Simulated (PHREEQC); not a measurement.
Part of a PHREEQC output (ion-association model, phreeqc.dat) (species under 1e-09 mol/kgw left out):

```
Initial solution 1.

-----------------------------Solution composition------------------------------

	Elements           Molality       Moles

	Ba                7.400e-03   7.400e-03
	Cl                6.280e-02   6.280e-02
	Na                4.872e-02   4.872e-02
	S(6)              3.600e-04   3.600e-04

----------------------------Description of solution----------------------------

                                       pH  =   6.335      Charge balance
                                       pe  =   4.000
    Specific Conductance (µS/cm,  75°C)  = 15897
                        Density (g/cm³)  =   0.97811
                               Volume (L)  =   1.02688
                        Activity of water  =   0.998
                 Ionic strength (mol/kgw)  =   7.078e-02
                       Mass of water (kg)  =   1.000e+00
                 Total alkalinity (eq/kg)  =   5.114e-16
                       Temperature (°C)  =  75.00
                  Electrical balance (eq)  =  -7.675e-13
 Percent error, 100*(Cat-|An|)/(Cat+|An|)  =  -0.00
                               Iterations  =   4
                                  Total H  = 1.110124e+02
                                  Total O  = 5.550766e+01

----------------------------Distribution of species----------------------------

                                               Log       Log       Log    mole V
   Species          Molality    Activity  Molality  Activity     Gamma  cm³/mol

   OH-             5.766e-07   4.432e-07    -6.239    -6.353    -0.114     -4.00
   H+              5.596e-07   4.622e-07    -6.252    -6.335    -0.083      0.00
   H2O             5.551e+01   9.980e-01     1.744    -0.001     0.000     18.48
Ba            7.400e-03
   Ba+2            7.288e-03   2.700e-03    -2.137    -2.569    -0.431    -10.46
   BaSO4           1.124e-04   1.142e-04    -3.949    -3.942     0.007     (0)
Cl            6.280e-02
   Cl-             6.280e-02   4.851e-02    -1.202    -1.314    -0.112     17.92
Na            4.872e-02
   Na+             4.869e-02   3.831e-02    -1.313    -1.417    -0.104      0.32
   NaSO4-          2.684e-05   2.126e-05    -4.571    -4.672    -0.101     12.18
S(6)          3.600e-04
   SO4-2           2.208e-04   8.441e-05    -3.656    -4.074    -0.418     16.76
   BaSO4           1.124e-04   1.142e-04    -3.949    -3.942     0.007     (0)
   NaSO4-          2.684e-05   2.126e-05    -4.571    -4.672    -0.101     12.18
   HSO4-           1.724e-08   1.349e-08    -7.763    -7.870    -0.107     41.68

------------------------------Saturation indices-------------------------------

  Phase               SI** log IAP   log K(348 K,   1 atm)

  Barite            2.88     -6.64   -9.52  BaSO4
  H2(g)           -20.87    -24.01   -3.13  H2
  H2O(g)           -0.42     -0.00    0.42  H2O
  Halite           -4.34     -2.73    1.60  NaCl
  O2(g)           -27.45    -30.55   -3.10  O2

**For a gas, SI = log10(fugacity). Fugacity = pressure * phi / 1 atm.
  For ideal gases, phi = 1.
```

### Question
What share of the S does its main species hold, and what mean charge does dissolved S carry?

### Answer
SO4-2 holds 61 % of the S; over all its species the charge per S is -1.30.

No solid was allowed to form. Examples of supersaturated solids here: Barite. Others may be too. Away from 25 °C the constants follow the database's enthalpies or fits; those with neither stay at their 25 °C values. Rows of some solids may be left out of the saturation table. The pe isn't typed and stays at its default of 4, so the indices of metals, sulfur and redox gases mean little. Solids whose constants lack an enthalpy keep their 25 °C log K in the table.
